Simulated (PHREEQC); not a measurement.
0.25 g of hydrous ferric oxide (600 m²/g; 0.2 weak and 0.005 strong sites per Fe, Dzombak-Morel constants, diffuse double layer) in 1 kg of water with 0.005 mol/kgw of an inert sodium salt and 0.014 mmol/kgw NaH2PO4, at 25 °C; the pH is set by adding NaOH or the inert anion's acid. O2 is buffered at 0.21 atm. No CO2 enters from the air. Precipitation was switched off in this run.

Base run: PHREEQC, ion-association model, wateq4f.dat. Each further column changes one thing. The table gives surface charge σ (C/m²).

```csv
pH,base,background salt from 0.005 to 0.0005 mol/kgw,oxide from 0.25 to 1.2 g/kgw,0.0011 mol/kgw CuSO4 added
4,0.176,0.095,0.187,0.026
4.38,0.137,0.067,0.145,0.025
4.75,0.104,[?],0.111,0.026
5.5,0.056,0.022,0.060,[?]
5.88,0.039,0.015,0.042,0.038
6.25,0.027,0.010,0.029,0.042
6.62,0.018,0.006,0.020,0.046
7.38,0.006,0.002,[?],0.044
7.75,0.003,0.001,0.003,0.039
8.12,-0.001,0.000,0.000,0.033
8.5,-0.004,-0.001,-0.004,0.026
9.25,-0.014,-0.005,-0.013,0.011
9.62,-0.021,-0.008,-0.021,0.005
10,-0.031,[?],-0.031,0.001
```

Task: Fill in the missing entries.

Result: 
- 4.75, background salt from 0.005 to 0.0005 mol/kgw: 0.047
- 5.5, 0.0011 mol/kgw CuSO4 added: 0.032
- 7.38, oxide from 0.25 to 1.2 g/kgw: 0.007
- 10, background salt from 0.005 to 0.0005 mol/kgw: -0.012

H3PO4, which wateq4f.dat lacks, is added to it with the constant of phreeqc.dat. In at least one series the solution becomes supersaturated in solids that the run did not let form, among them Tenorite, Brochantite, Antlerite. The database has no phosphate complexes of Cu. The database's constant for dissolved Cu(OH)2 is higher than later reviews accept.
